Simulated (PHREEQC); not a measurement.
Synthetic water in mg/L, 25 °C, pH 6.07, pe -0.4:

| constituent | mg/L |
|---|---|
| Na | 0.579 |
| K | 0.061 |
| Ca | 0.337 |
| Mg | 0.0405 |
| Cl | 0.721 |
| S(6) as SO4 | 0.867 |
| Alkalinity as HCO3 | 0.413 |
| Br | 0.000922 |
| B | 0.000722 |
| Sr | 0.0125 |
| N(-3) as NH4 | 0.0215 |
| Mn(2) | 0.0169 |

Na is adjusted to close the charge balance.
Valence states are taken as typed.

Model: ion-association model, phreeqc.dat, run in PHREEQC.

Each row changes one thing in this solution. Precipitation was switched off in this run.

| case | CO2 (mol/kgw) | HCO3- (mol/kgw) | MgSO4 (mol/kgw) | NaSO4- (mol/kgw) | NH3 (mol/kgw) | CaHCO3+ (mol/kgw) | SI of Rhodochrosite (MnCO3) | SI of Celestite (SrSO4) |
|---|---|---|---|---|---|---|---|---|
| as made | 1.44e-5 | 7.61e-6 | 3.26e-9 | 9.29e-10 | 7.90e-10 | 7.85e-10 | -4.78 | -5.27 |
| Alkalinity from 0.413 to 0.206 mg/L | 8.01e-6 | 4.22e-6 | 3.26e-9 | 7.82e-10 | 7.90e-10 | 4.36e-10 | -5.04 | -5.27 |
| temperature from 25 to 45 °C at the same typed pH | 1.24e-5 | 7.58e-6 | 5.25e-9 | 1.04e-9 | 2.95e-9 | 9.57e-10 | -4.58 | -5.15 |
| pH from 6.07 to 7.07 at the same alkalinity | 1.27e-6 | 6.72e-6 | 3.26e-9 | 9.29e-10 | 7.85e-9 | 6.93e-10 | -3.84 | -5.27 |
| pH from 6.07 to 5.77 at the same alkalinity | 3.21e-5 | 8.48e-6 | 3.26e-9 | 9.29e-10 | 3.96e-10 | 8.74e-10 | -5.03 | -5.27 |

Away from 25 °C the constants follow the database's enthalpies or fits; those with neither stay at their 25 °C values.
